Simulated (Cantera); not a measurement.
A perfectly stirred reactor is fed with C₂H₄ : O₂ : N₂ : H₂ = 1 : 3.95 : 11.8 : 0.38 (molar parts), equivalence ratio 0.81, at 5250 Torr; it is adiabatic with a 548 K inlet, and is followed from long to short residence time, starting on the burning branch (τ in s: 0.021, 0.012, 0.0074, 0.0044, 0.0026, 0.0016, 0.00092, 0.00055, 0.00033, 0.00019, 0.00012, 6.9e-05, 4.1e-05).

Detailed kinetics in Cantera: GRI-Mech 3.0 (53 species, 325 reactions). GRI-Mech 3.0 was tuned for natural gas; its chemistry of ethylene as a main component is partial and can be far from experiment.

x: mole fraction; the columns are a selection and need not sum to one.

```json
[
 {"τ (s)": "0.021", "T (K)": "2546", "x C₂H₄": "4.11e-7", "x O₂": "0.0430", "x CH₄": "1.33e-8", "x CH₂": "(withheld)", "x H₂O": "0.133", "x H₂": "0.00184"},
 {"τ (s)": "0.012", "T (K)": "2546", "x C₂H₄": "7.12e-7", "x O₂": "0.0434", "x CH₄": "2.30e-8", "x CH₂": "(withheld)", "x H₂O": "0.133", "x H₂": "0.00185"},
 {"τ (s)": "0.0074", "T (K)": "2547", "x C₂H₄": "1.14e-6", "x O₂": "0.0440", "x CH₄": "3.65e-8", "x CH₂": "(withheld)", "x H₂O": "0.133", "x H₂": "0.00187"},
 {"τ (s)": "0.0044", "T (K)": "2547", "x C₂H₄": "1.88e-6", "x O₂": "0.0446", "x CH₄": "5.97e-8", "x CH₂": "(withheld)", "x H₂O": "0.133", "x H₂": "0.00191"},
 {"τ (s)": "0.0026", "T (K)": "2545", "x C₂H₄": "3.10e-6", "x O₂": "0.0454", "x CH₄": "9.73e-8", "x CH₂": "(withheld)", "x H₂O": "0.133", "x H₂": "0.00197"},
 {"τ (s)": "0.0016", "T (K)": "2542", "x C₂H₄": "4.90e-6", "x O₂": "0.0462", "x CH₄": "1.51e-7", "x CH₂": "(withheld)", "x H₂O": "0.132", "x H₂": "0.00206"},
 {"τ (s)": "0.00092", "T (K)": "2535", "x C₂H₄": "8.15e-6", "x O₂": "0.0471", "x CH₄": "2.44e-7", "x CH₂": "(withheld)", "x H₂O": "0.132", "x H₂": "0.00221"},
 {"τ (s)": "0.00055", "T (K)": "2523", "x C₂H₄": "1.29e-5", "x O₂": "0.0480", "x CH₄": "3.72e-7", "x CH₂": "(withheld)", "x H₂O": "0.131", "x H₂": "0.00244"},
 {"τ (s)": "0.00033", "T (K)": "2504", "x C₂H₄": "1.99e-5", "x O₂": "0.0491", "x CH₄": "5.50e-7", "x CH₂": "(withheld)", "x H₂O": "0.130", "x H₂": "0.00278"},
 {"τ (s)": "0.00019", "T (K)": "2474", "x C₂H₄": "3.12e-5", "x O₂": "0.0506", "x CH₄": "8.13e-7", "x CH₂": "(withheld)", "x H₂O": "0.129", "x H₂": "0.00330"},
 {"τ (s)": "0.00012", "T (K)": "2441", "x C₂H₄": "4.45e-5", "x O₂": "0.0521", "x CH₄": "1.12e-6", "x CH₂": "(withheld)", "x H₂O": "0.128", "x H₂": "0.00387"},
 {"τ (s)": "6.9e-5", "T (K)": "2392", "x C₂H₄": "6.80e-5", "x O₂": "0.0542", "x CH₄": "1.68e-6", "x CH₂": "(withheld)", "x H₂O": "0.125", "x H₂": "0.00471"},
 {"τ (s)": "4.1e-5", "T (K)": "2338", "x C₂H₄": "0.000102", "x O₂": "0.0566", "x CH₄": "2.59e-6", "x CH₂": "(withheld)", "x H₂O": "0.123", "x H₂": "0.00562"}
]
```

Task: Fill in the missing entries.

Result: 
- 0.021, x CH₂: 2.54e-8
- 0.012, x CH₂: 4.42e-8
- 0.0074, x CH₂: 7.11e-8
- 0.0044, x CH₂: 1.18e-7
- 0.0026, x CH₂: 1.97e-7
- 0.0016, x CH₂: 3.15e-7
- 0.00092, x CH₂: 5.31e-7
- 0.00055, x CH₂: 8.50e-7
- 0.00033, x CH₂: 1.33e-6
- 0.00019, x CH₂: 2.10e-6
- 0.00012, x CH₂: 3.00e-6
- 6.9e-5, x CH₂: 4.51e-6
- 4.1e-5, x CH₂: 6.50e-6
